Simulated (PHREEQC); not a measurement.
PHREEQC input (ion-association model, wateq4f.dat):

```
SOLUTION_MASTER_SPECIES
  An  An-  0  An  62.0  # stands for a non-complexing anion
SOLUTION_SPECIES
  An- = An-
    -log_k 0
    -gamma 3.0 0
PHASES
  Fix_H+
    H+ = H+
    -log_k 0
SOLUTION 1
  temp 25
  units mmol/kgw
  pH 7 charge
  Cl 0.0022
  Cd 0.0011
  B 0.0007
  S(6) 0.00048
  Cu(2) 0.00048
  Na 1
  An 1
END
SELECTED_OUTPUT 1
  -reset false
  -pH true
  -pe true
  -ionic_strength true
  -water true
  -totals B Cd Cl Cu Na S Cu(1) Cu(2) S(-2) S(6)
  -molalities Hfo_wOH Hfo_wOH2+ Hfo_wO- Hfo_sOH Hfo_sOH2+ Hfo_sO- Hfo_sOCd+ Hfo_wOCd+ Hfo_wH2BO3 Hfo_wSO4-
    Hfo_wOHSO4-2 Hfo_sOCu+ Hfo_wOCu+
  -saturation_indices Cu(OH)2 Brochantite Antlerite Atacamite Cd(OH)2 CdOHCl Halite Mirabilite Chalcanthite
USER_PUNCH 1
  -headings sigma psi
  10 PUNCH EDL("sigma", "Hfo"), EDL("psi", "Hfo")
PRINT
  -reset false
USE solution 1
SURFACE 1
  Hfo_wOH 0.000404494 600 0.18
  Hfo_sOH 1.01124e-05
EQUILIBRIUM_PHASES 1
  Fix_H+ -4 HAn 10
    -force_equality true
  O2(g) -0.68 10
END
# ... the last block is repeated for the other 16 points of pH, with NaOH or the acid as the point needs
```

Selected output (columns that matter, 11 of 17 rows; pH added in front):

```
pH	mu	B	Cd	Cu	Na	S	si_Cu(OH)2	si_Brochantite	si_Antlerite	si_Atacamite	si_Cd(OH)2	si_CdOHCl	si_Halite	si_Mirabilite
4	0.0011749	6.9926e-07	1.0999e-06	4.7312e-07	0.001	2.3263e-11	-7.0306	-27.608	-22.167	-13.796	-11.676	-11.22	-10.273	-15.625
4.75	0.0010583	6.9915e-07	1.099e-06	3.6983e-07	0.001	2.1937e-10	-5.6347	-22.543	-18.498	-11.753	-10.173	-10.466	-10.271	-14.642
5.12	0.0010371	6.9912e-07	1.0952e-06	2.0306e-07	0.001	7.9948e-10	-5.1548	-20.801	-17.236	-11.163	-9.4336	-10.097	-10.271	-14.079
5.88	0.0010163	6.991e-07	9.9148e-07	1.3751e-08	0.001	1.4817e-08	-4.8103	-19.674	-16.454	-11.234	-7.9563	-9.3795	-10.271	-12.81
6.25	0.0010108	6.991e-07	7.1454e-07	2.9975e-09	0.001	6.1967e-08	-4.7551	-19.572	-16.407	-11.493	-7.3584	-9.1516	-10.271	-12.189
7	0.001004	6.991e-07	7.189e-08	3.0399e-10	0.001	3.7942e-07	-4.6813	-19.989	-16.898	-12.096	-6.8559	-9.399	-10.271	-11.401
7.75	0.0010034	6.9912e-07	2.5879e-09	2.0692e-10	0.001002	4.7558e-07	-4.6553	-21.288	-18.222	-12.794	-6.8011	-10.094	-10.27	-11.302
8.12	0.0010051	6.9916e-07	4.8362e-10	2.069e-10	0.0010046	4.7916e-07	-4.6471	-21.991	-18.934	-13.147	-6.792	-10.455	-10.269	-11.296
8.88	0.0010137	6.9938e-07	1.5993e-11	2.1453e-10	0.0010153	4.7997e-07	-4.6288	-23.437	-20.399	-13.871	-6.7734	-11.197	-10.264	-11.287
9.25	0.0010259	6.9956e-07	3.2458e-12	2.21e-10	0.0010289	4.7999e-07	-4.6157	-24.125	-21.1	-14.215	-6.7603	-11.554	-10.259	-11.275
10	0.0011168	6.9987e-07	2.1449e-13	2.4706e-10	0.001125	4.8e-07	-4.5674	-25.435	-22.458	-14.869	-6.712	-12.256	-10.221	-11.202
```

The database's constant for dissolved Cu(OH)2 is higher than later reviews accept.
